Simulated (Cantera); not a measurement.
A perfectly stirred reactor is fed with C2H4 : O2 : N2 = 1 : 1.76 : 5.47 (molar parts), equivalence ratio 1.7, at 5.20 bar; it is adiabatic with a 798 K inlet, and is followed from long to short residence time, starting on the burning branch (τ in s: 0.11, 0.036, 0.012, 0.0041, 0.0014, 0.00046, 0.00015, 5.1e-05, 1.7e-05).

Cantera simulation using GRI-Mech 3.0 (53 species, 325 reactions); the numbers are that mechanism's predictions, not measurements. GRI-Mech 3.0 was tuned for natural gas; its chemistry of ethylene as a main component is partial and can be far from experiment.

### Question
Predict: blow-out, bracketed by the residence times tried; x(C2H4) at τ = 0.110 s; x(O2) at τ = 0.110 s; x(CO2) at τ = 0.110 s; x(HCO) at τ = 0.110 s; x(CH3) at τ = 0.110 s; x(C2H4) at τ = 1.40 ms; x(O2) at τ = 1.40 ms; x(CO2) at τ = 1.40 ms; x(HCO) at τ = 1.40 ms; x(CH3) at τ = 1.40 ms.

### Answer
```
Quantity                                                                          Result
------------------------------------------------  --------------------------------------
blow-out, bracketed by the residence times tried  burning at 17.0 µs, the shortest tried
x(C2H4) at τ = 0.110 s                                                           1.62e-7
x(O2) at τ = 0.110 s                                                             3.44e-5
x(CO2) at τ = 0.110 s                                                             0.0374
x(HCO) at τ = 0.110 s                                                            5.49e-7
x(CH3) at τ = 0.110 s                                                            9.49e-7
x(C2H4) at τ = 1.40 ms                                                           9.92e-6
x(O2) at τ = 1.40 ms                                                            0.000222
x(CO2) at τ = 1.40 ms                                                             0.0375
x(HCO) at τ = 1.40 ms                                                            1.14e-6
x(CH3) at τ = 1.40 ms                                                            4.12e-5
```
